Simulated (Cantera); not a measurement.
Input (Python, Cantera):

```python
import numpy as np
import cantera as ct

gas = ct.Solution("gri30.yaml")
gas.TPX = 1150, 180000, {'C2H4': 0.0062, 'O2': 0.002, 'N2': 1}
reactor = ct.IdealGasConstPressureReactor(gas, energy="off", clone=False)
net = ct.ReactorNet([reactor])
net.rtol, net.atol = 1e-08, 1e-18
show = ['C2H4', 'O2', 'NO', 'C2H2', 'CO', 'CH2']
times = np.geomspace(0.0001, 5, 14)

steps = ct.SolutionArray(gas, extra=["t"])
rows = []
print(f"{'t/s':>10s}{'T/K':>9s}{'P/Pa':>11s}" + "".join(f"{s:>11s}" for s in show))
for t in times:
    while net.time < t:
        t_next = net.step()
        steps.append(gas.state, t=t_next)
    rows.append([np.interp(t, steps.t, y) for y in (steps.T, steps.P, *steps(*show).X.T)])
    print(f"{t:10.3e}{rows[-1][0]:9.1f}{rows[-1][1]:11.4g}" + "".join(f"{x:11.3e}" for x in rows[-1][2:]))
rate = np.gradient(steps.T, steps.t)
print("integrator steps:", len(steps.t))
if steps.T.max() > steps.T[0] + 200:
    print(f"time of steepest temperature rise: {steps.t[rate.argmax()]:.4e} s")
gas.TPX = 1150, 180000, {'C2H4': 0.0062, 'O2': 0.002, 'N2': 1}
gas.equilibrate("TP")
print(f"equilibrium (TP): T = {gas.T:.1f} K  " + "  ".join(f"{s} {gas[s].X[0]:.3e}" for s in show))
```

Output:

```
       t/s      T/K       P/Pa       C2H4         O2         NO       C2H2         CO        CH2
 1.000e-04   1150.0    1.8e+05  6.150e-03  1.984e-03  3.685e-23  2.075e-09  1.005e-12  5.188e-19
 2.299e-04   1150.0    1.8e+05  6.150e-03  1.984e-03  3.804e-22  4.772e-09  7.333e-12  3.922e-18
 5.283e-04   1150.0    1.8e+05  6.150e-03  1.984e-03  8.476e-21  1.102e-08  1.417e-10  7.836e-17
 1.214e-03   1150.0    1.8e+05  6.149e-03  1.984e-03  4.375e-18  4.762e-08  5.348e-08  6.804e-14
 2.791e-03   1150.0    1.8e+05  5.687e-03  1.694e-03  2.592e-10  7.677e-05  2.496e-04  3.217e-08
 6.416e-03   1150.0    1.8e+05  4.851e-03  1.080e-03  8.407e-10  2.522e-04  1.045e-03  2.280e-08
 1.475e-02   1150.0    1.8e+05  4.224e-03  5.976e-04  9.611e-10  4.490e-04  1.807e-03  1.265e-08
 3.390e-02   1150.0    1.8e+05  3.735e-03  2.798e-04  7.222e-10  6.888e-04  2.371e-03  5.998e-09
 7.792e-02   1150.0    1.8e+05  3.323e-03  1.120e-04  4.313e-10  9.819e-04  2.709e-03  2.112e-09
 1.791e-01   1150.0    1.8e+05  2.942e-03  4.034e-05  2.588e-10  1.317e-03  2.881e-03  5.775e-10
 4.117e-01   1150.0    1.8e+05  2.573e-03  1.349e-05  1.830e-10  1.670e-03  2.960e-03  1.438e-10
 9.463e-01   1150.0    1.8e+05  2.218e-03  4.100e-06  1.525e-10  2.018e-03  2.993e-03  3.462e-11
 2.175e+00   1150.0    1.8e+05  1.872e-03  1.007e-06  1.393e-10  2.359e-03  3.004e-03  7.016e-12
 5.000e+00   1150.0    1.8e+05  1.509e-03  1.382e-07  1.303e-10  2.718e-03  3.005e-03  8.595e-13
integrator steps: 1783
equilibrium (TP): T = 1150.0 K  C2H4 8.797e-05  O2 7.589e-31  NO 2.802e-19  C2H2 3.203e-04  CO 3.942e-03  CH2 7.450e-15
```

Cantera simulation using GRI-Mech 3.0 (53 species, 325 reactions); the numbers are that mechanism's predictions, not measurements. GRI-Mech 3.0 was tuned for natural gas; its chemistry of ethylene as a main component is partial and can be far from experiment. GRI-Mech 3.0 stops at C3 and has no aromatics, soot or wall deposition, so with more carbon than oxygen in the feed, carbon stays in small species such as C2H2 where larger ones or solid carbon would form.
